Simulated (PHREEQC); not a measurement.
PHREEQC input (ion-association model, phreeqc.dat):

```
SOLUTION 1
  temp 20
  units mmol/kgw
  pH 7 charge
  P 1.2
  Na 1.2
  Cl 0.3
  Si 0.00049
  C(4) 1 CO2(g) -1
END
```

Output (species under 1e-08 mol/kgw left out):

```
Initial solution 1.

-----------------------------Solution composition------------------------------

	Elements           Molality       Moles

	C(4)              3.920e-03   3.920e-03  Equilibrium with CO2(g)
	Cl                3.000e-04   3.000e-04
	Na                1.200e-03   1.200e-03
	P                 1.200e-03   1.200e-03
	Si                4.900e-07   4.900e-07

----------------------------Description of solution----------------------------

                                       pH  =   3.590      Charge balance
                                       pe  =   4.000
    Specific Conductance (µS/cm,  20°C)  = 184
                        Density (g/cm³)  =   0.99835
                               Volume (L)  =   1.00198
                        Activity of water  =   1.000
                 Ionic strength (mol/kgw)  =   1.468e-03
                       Mass of water (kg)  =   1.000e+00
                 Total alkalinity (eq/kg)  =  -3.000e-04
                       Total CO2 (mol/kg)  =   3.920e-03
                       Temperature (°C)  =  20.00
                  Electrical balance (eq)  =   1.329e-14
 Percent error, 100*(Cat-|An|)/(Cat+|An|)  =   0.00
                               Iterations  =   9
                                  Total H  = 1.110151e+02
                                  Total O  = 5.551887e+01

----------------------------Distribution of species----------------------------

                                               Log       Log       Log    mole V
   Species          Molality    Activity  Molality  Activity     Gamma  cm³/mol

   H+              2.673e-04   2.568e-04    -3.573    -3.590    -0.017      0.00
   H2O             5.551e+01   9.999e-01     1.744    -0.000     0.000     18.05
C(4)          3.920e-03
   CO2             3.913e-03   3.914e-03    -2.407    -2.407     0.000     34.19
   HCO3-           6.595e-06   6.326e-06    -5.181    -5.199    -0.018     24.29
   (CO2)2          2.372e-07   2.373e-07    -6.625    -6.625     0.000     68.37
Cl            3.000e-04
   Cl-             3.000e-04   2.875e-04    -3.523    -3.541    -0.019     17.91
Na            1.200e-03
   Na+             1.200e-03   1.150e-03    -2.921    -2.939    -0.018     -1.75
P             1.200e-03
   H2PO4-          1.160e-03   1.113e-03    -2.936    -2.954    -0.018     33.33
   H3PO4           3.958e-05   3.960e-05    -4.402    -4.402     0.000     47.12
   HPO4-2          3.092e-07   2.614e-07    -6.510    -6.583    -0.073      6.88
Si            4.900e-07
   H4SiO4          4.900e-07   4.902e-07    -6.310    -6.310     0.000     52.53

------------------------------Saturation indices-------------------------------

  Phase               SI** log IAP   log K(293 K,   1 atm)

  Chalcedony       -2.70     -6.31   -3.61  SiO2
  CO2(g)           -1.00     -2.41   -1.41  CO2	 Pressure   0.1 atm, phi 0.999
  H2(g)           -15.22    -18.31   -3.09  H2
  H2O(g)           -1.63     -0.00    1.63  H2O
  Halite           -8.05     -6.48    1.57  NaCl
  O2(g)           -54.55    -57.40   -2.85  O2
  Quartz           -2.25     -6.31   -4.06  SiO2
  SiO2(a)          -3.56     -6.31   -2.75  SiO2

**For a gas, SI = log10(fugacity). Fugacity = pressure * phi / 1 atm.
  For ideal gases, phi = 1.
```

This is a speciation only: nothing precipitates in the calculation. Species that the database lacks are ignored. Rows of some solids may be left out of the saturation table. The pe isn't typed and stays at its default of 4, so the indices of metals, sulfur and redox gases mean little.
